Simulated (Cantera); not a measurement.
Input (Python, Cantera):

```python
import numpy as np
import cantera as ct

gas = ct.Solution("gri30.yaml")
gas.TPX = 1450, 200000, {'C2H4': 0.002, 'O2': 0.0055, 'N2': 1}
reactor = ct.IdealGasConstPressureReactor(gas, energy="off", clone=False)
net = ct.ReactorNet([reactor])
net.rtol, net.atol = 1e-08, 1e-18
show = ['C2H4', 'O2', 'N2O', 'NO', 'CH2']
times = np.geomspace(0.0001, 2, 13)

steps = ct.SolutionArray(gas, extra=["t"])
rows = []
print(f"{'t/s':>10s}{'T/K':>9s}{'P/Pa':>11s}" + "".join(f"{s:>11s}" for s in show))
for t in times:
    while net.time < t:
        t_next = net.step()
        steps.append(gas.state, t=t_next)
    rows.append([np.interp(t, steps.t, y) for y in (steps.T, steps.P, *steps(*show).X.T)])
    print(f"{t:10.3e}{rows[-1][0]:9.1f}{rows[-1][1]:11.4g}" + "".join(f"{x:11.3e}" for x in rows[-1][2:]))
rate = np.gradient(steps.T, steps.t)
print("integrator steps:", len(steps.t))
if steps.T.max() > steps.T[0] + 200:
    print(f"time of steepest temperature rise: {steps.t[rate.argmax()]:.4e} s")
gas.TPX = 1450, 200000, {'C2H4': 0.002, 'O2': 0.0055, 'N2': 1}
gas.equilibrate("TP")
print(f"equilibrium (TP): T = {gas.T:.1f} K  " + "  ".join(f"{s} {gas[s].X[0]:.3e}" for s in show))
```

It prints:

```
       t/s      T/K       P/Pa       C2H4         O2        N2O         NO        CH2
 1.000e-04   1450.0      2e+05  1.984e-03  5.459e-03  1.224e-12  3.059e-15  7.716e-12
 2.283e-04   1450.0      2e+05  1.885e-03  5.399e-03  5.444e-10  2.085e-10  1.395e-07
 5.210e-04   1450.0      2e+05  1.827e-06  1.777e-03  5.855e-08  3.139e-06  2.025e-07
 1.189e-03   1450.0      2e+05  1.423e-22  8.160e-04  1.503e-07  7.483e-06  9.445e-16
 2.714e-03   1450.0      2e+05  2.753e-23  3.612e-04  1.022e-07  8.408e-06  2.554e-16
 6.196e-03   1450.0      2e+05  5.095e-24  1.252e-04  6.356e-08  8.740e-06  5.744e-17
 1.414e-02   1450.0      2e+05  1.473e-24  3.052e-05  3.208e-08  8.814e-06  1.223e-17
 3.228e-02   1450.0      2e+05  6.947e-25  4.855e-06  1.329e-08  8.762e-06  2.138e-18
 7.368e-02   1450.0      2e+05  4.848e-25  6.169e-07  7.393e-09  8.630e-06  2.802e-19
 1.682e-01   1450.0      2e+05  3.992e-25  8.079e-08  6.328e-09  8.466e-06  3.525e-20
 3.839e-01   1450.0      2e+05  3.385e-25  1.215e-08  4.256e-09  8.302e-06  5.373e-21
 8.762e-01   1450.0      2e+05  2.902e-25  2.122e-09  2.242e-09  8.139e-06  1.234e-21
 2.000e+00   1450.0      2e+05  2.493e-25  4.581e-10  1.227e-09  7.956e-06  5.700e-22
integrator steps: 2473
equilibrium (TP): T = 1450.0 K  C2H4 3.809e-26  O2 6.090e-11  N2O 1.805e-12  NO 1.825e-08  CH2 4.201e-22
```

Model: GRI-Mech 3.0 (53 species, 325 reactions), integrated in Cantera. GRI-Mech 3.0 was tuned for natural gas; its chemistry of ethylene as a main component is partial and can be far from experiment.
